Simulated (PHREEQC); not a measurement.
1 kg of water holding 0.051 mol H3BO3, 0.0041 mol KCl, 0.43 mol NaCl and 0.43 mol MgCl2 is evaporated at 25 °C; the solids stay in contact with the brine. No CO2 enters from the air. Only these solids could form: Bischofite, Brucite, Carnallite, Halite, Sylvite, Borax, Boric_acid,s, KB5O8:4H2O, K2B4O7:4H2O, NaBO2:4H2O, NaB5O8:5H2O, Teepleite, MgCl2_4H2O.

The numbers come from PHREEQC with the Pitzer model, pitzer.dat.

```
water left (kg)  ionic strength  water activity  Halite (mol)  Bischofite (mol)  Boric_acid,s (mol)  Carnallite (mol)  Na in solution (mol/kgw)
---------------  --------------  --------------  ------------  ----------------  ------------------  ----------------  ------------------------
1                          1.72           0.962             0                 0                   0                 0                     0.430
0.8219                     2.10           0.952             0                 0                   0                 0                     0.523
0.6755               (withheld)           0.940             0                 0                   0                 0                     0.637
0.5552                     3.11           0.923             0                 0                   0                 0                     0.774
0.4563                     3.78           0.902             0                 0                   0                 0                     0.942
0.375                      4.60           0.873             0                 0                   0                 0                      1.15
0.3082                     5.59           0.835             0                 0                   0                 0                      1.40
0.2533               (withheld)           0.784             0                 0                   0                 0                      1.70
0.2082                     8.28           0.718             0                 0                   0                 0                (withheld)
0.1711                     9.48           0.666    (withheld)                 0                   0                 0                      1.91
0.1407                     10.5      (withheld)         0.249                 0             0.00701                 0                      1.28
0.1156                     11.9           0.567         0.347                 0              0.0228                 0                     0.722
0.09502              (withheld)           0.475    (withheld)                 0              0.0338                 0                     0.320
0.0779               (withheld)           0.355         0.421                 0              0.0411           0.00171                     0.109
0.04773                    17.6           0.316         0.426             0.149              0.0456           0.00332                    0.0756
0.01692                    17.6           0.316         0.429             0.328              0.0491           0.00382                    0.0756
```

**Question.** Complete the blanks.

**Answer.** 
- 0.6755, ionic strength: 2.55
- 0.2533, ionic strength: 6.81
- 0.2082, Na in solution (mol/kgw): 2.07
- 0.1711, Halite (mol): 0.102
- 0.1407, water activity: 0.627
- 0.09502, ionic strength: 13.9
- 0.09502, Halite (mol): 0.400
- 0.0779, ionic strength: 16.6

Complexes and solids missing from the database can't appear.
